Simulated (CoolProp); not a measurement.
A single-stage vapour-compression cycle with CHF3 (R23): evaporating at 262.15 K (dew point), condensing at 287.15 K (bubble point), superheat 2 K, subcooling 2 K, compressor efficiency 0.65, no pressure losses. Each further row changes one setting.

Model: reference Helmholtz-energy equation of state, Penoncello 2003, in CoolProp.

| case | cooling COP | pressure ratio | discharge temperature (K) | refrigerating effect (kJ/kg) | volumetric capacity (kJ/m³) |
|---|---|---|---|---|---|
| as stated | 4.92 | 1.96 | 309.7 | 121 | 9630 |
| evaporating temperature 267.15 K | [?] | 1.70 | 304.9 | [?] | 11300 |
| condensing temperature 282.15 K | 6.60 | [?] | 300.7 | [?] | 10400 |
| subcooling 7 K | 5.36 | 1.96 | 309.7 | 131 | 10500 |
| superheat 12 K | 4.87 | 1.96 | 321.8 | [?] | 9580 |
| compressor efficiency 0.55 | 4.16 | 1.96 | [?] | 121 | 9630 |

### Question
Complete the blanks.

### Answer

- evaporating temperature 267.15 K, cooling COP: 6.41
- evaporating temperature 267.15 K, refrigerating effect (kJ/kg): 120
- condensing temperature 282.15 K, pressure ratio: 1.73
- condensing temperature 282.15 K, refrigerating effect (kJ/kg): 130
- superheat 12 K, refrigerating effect (kJ/kg): 132
- compressor efficiency 0.55, discharge temperature (K): 313.3
